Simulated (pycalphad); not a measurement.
Al-Li solution, phase FCC_A1, at 850 K; mixing quantities and activities refer to the pure elements in the same phase at that temperature, stable or not. Over part of the range this solution is metastable.

Computed with pycalphad from the COST 507 light-alloy database (1999), at 1 atm. The database dates from 1999; later assessments differ in places, in temperatures and in the compounds included. Li is not stable in this structure, so the reference rests on SGTE lattice stabilities.

| x(Li) | ΔH mix (kJ/mol) | ΔG mix (kJ/mol) | excess S (J/mol/K) | a(Al) | a(Li) |
|---|---|---|---|---|---|
| 0.02 | -0.48 | -1.02 | -0.17 | 0.980 | 0.00200 |
| 0.05 | -1.17 | -2.21 | -0.42 | 0.949 | 0.00517 |
| 0.1 | -2.26 | -3.89 | -0.78 | 0.892 | 0.0114 |
| 0.2 | -4.15 | -6.55 | -1.34 | 0.750 | 0.0308 |
| 0.3 | (withheld) | (withheld) | -1.71 | (withheld) | (withheld) |
| 0.4 | (withheld) | (withheld) | -1.93 | (withheld) | (withheld) |
| 0.5 | -6.75 | -9.95 | -2.00 | 0.245 | 0.245 |
| 0.6 | -6.45 | -9.57 | -1.93 | 0.135 | 0.397 |
| 0.7 | -5.57 | -8.43 | -1.71 | 0.0679 | 0.576 |
| 0.8 | -4.15 | -6.55 | -1.34 | 0.0308 | 0.750 |
| 0.9 | -2.26 | -3.89 | -0.78 | 0.0114 | 0.892 |
| 0.95 | -1.17 | -2.21 | -0.42 | 0.00517 | 0.949 |
| 0.98 | -0.48 | -1.02 | -0.17 | 0.00200 | 0.980 |

Question: Fill in the missing entries.

Answer: 
- 0.3, ΔH mix (kJ/mol): -5.57
- 0.3, ΔG mix (kJ/mol): -8.43
- 0.3, a(Al): 0.576
- 0.3, a(Li): 0.0679
- 0.4, ΔH mix (kJ/mol): -6.45
- 0.4, ΔG mix (kJ/mol): -9.57
- 0.4, a(Al): 0.397
- 0.4, a(Li): 0.135

FCC_A1 is fcc.
